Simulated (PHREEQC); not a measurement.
Part of a PHREEQC output (ion-association model, phreeqc.dat) (species under 1e-09 mol/kgw left out):

```
Initial solution 1.

-----------------------------Solution composition------------------------------

	Elements           Molality       Moles

	Cl                3.600e-04   3.600e-04
	K                 4.400e-04   4.400e-04
	N(5)              4.400e-04   4.400e-04
	Na                2.400e-03   2.400e-03
	Pb                1.800e-04   1.800e-04
	S(6)              1.200e-03   1.200e-03

----------------------------Description of solution----------------------------

                                       pH  =   5.875      Charge balance
                                       pe  =   4.000
    Specific Conductance (µS/cm,  25°C)  = 383
                        Density (g/cm³)  =   0.99727
                               Volume (L)  =   1.00300
                        Activity of water  =   1.000
                 Ionic strength (mol/kgw)  =   4.359e-03
                       Mass of water (kg)  =   1.000e+00
                 Total alkalinity (eq/kg)  =   1.140e-15
                       Temperature (°C)  =  25.00
                  Electrical balance (eq)  =   2.183e-14
 Percent error, 100*(Cat-|An|)/(Cat+|An|)  =   0.00
                               Iterations  =   5
                                  Total H  = 1.110124e+02
                                  Total O  = 5.551234e+01

----------------------------Distribution of species----------------------------

                                               Log       Log       Log    mole V
   Species          Molality    Activity  Molality  Activity     Gamma  cm³/mol

   H+              1.422e-06   1.332e-06    -5.847    -5.875    -0.028      0.00
   OH-             8.163e-09   7.596e-09    -8.088    -8.119    -0.031     -4.07
   H2O             5.551e+01   9.999e-01     1.744    -0.000     0.000     18.07
Cl            3.600e-04
   Cl-             3.586e-04   3.338e-04    -3.445    -3.477    -0.031     18.11
   PbCl+           1.386e-06   1.291e-06    -5.858    -5.889    -0.031      7.98
K             4.400e-04
   K+              4.374e-04   4.070e-04    -3.359    -3.390    -0.031      9.04
   KSO4-           2.639e-06   2.462e-06    -5.579    -5.609    -0.030     34.14
N(5)          4.400e-04
   NO3-            4.394e-04   4.085e-04    -3.357    -3.389    -0.032     29.52
   PbNO3+          6.304e-07   5.871e-07    -6.200    -6.231    -0.031     (0)
Na            2.400e-03
   Na+             2.390e-03   2.227e-03    -2.622    -2.652    -0.031     -1.43
   NaSO4-          1.030e-05   9.610e-06    -4.987    -5.017    -0.030     14.03
Pb            1.800e-04
   Pb+2            1.292e-04   9.716e-05    -3.889    -4.013    -0.124    -15.43
   PbSO4           4.699e-05   4.704e-05    -4.328    -4.328     0.000     (0)
   PbOH+           1.527e-06   1.422e-06    -5.816    -5.847    -0.031     (0)
   PbCl+           1.386e-06   1.291e-06    -5.858    -5.889    -0.031      7.98
   PbNO3+          6.304e-07   5.871e-07    -6.200    -6.231    -0.031     (0)
   Pb(SO4)2-2      2.826e-07   2.125e-07    -6.549    -6.673    -0.124     (0)
   Pb2OH+3         5.869e-09   3.092e-09    -8.231    -8.510    -0.278     (0)
S(6)          1.200e-03
   SO4-2           1.139e-03   8.609e-04    -2.943    -3.065    -0.122     14.64
   PbSO4           4.699e-05   4.704e-05    -4.328    -4.328     0.000     (0)
   NaSO4-          1.030e-05   9.610e-06    -4.987    -5.017    -0.030     14.03
   KSO4-           2.639e-06   2.462e-06    -5.579    -5.609    -0.030     34.14
   Pb(SO4)2-2      2.826e-07   2.125e-07    -6.549    -6.673    -0.124     (0)
   HSO4-           1.198e-07   1.115e-07    -6.922    -6.953    -0.031     40.31

------------------------------Saturation indices-------------------------------

  Phase               SI** log IAP   log K(298 K,   1 atm)

  Anglesite         0.71     -7.08   -7.79  PbSO4
  H2(g)           -19.80    -22.90   -3.10  H2
  H2O(g)           -1.50     -0.00    1.50  H2O
  Halite           -7.70     -6.13    1.57  NaCl
  O2(g)           -43.69    -46.58   -2.89  O2
  Pb(OH)2          -0.41      7.74    8.15  Pb(OH)2
  Sylvite          -7.77     -6.87    0.90  KCl

**For a gas, SI = log10(fugacity). Fugacity = pressure * phi / 1 atm.
  For ideal gases, phi = 1.
```

Q: What share of the Pb does its main species hold, and what mean charge does dissolved Pb carry?

A: Pb+2 holds 72 % of the Pb; over all its species the charge per Pb is 1.45.

Precipitation was switched off in this run. Saturation is exceeded, for instance for Anglesite; the values hold only as long as no solid forms. Species that the database lacks are ignored. Rows of some solids may be left out of the saturation table. The pe isn't typed and stays at its default of 4, so the indices of metals, sulfur and redox gases mean little.
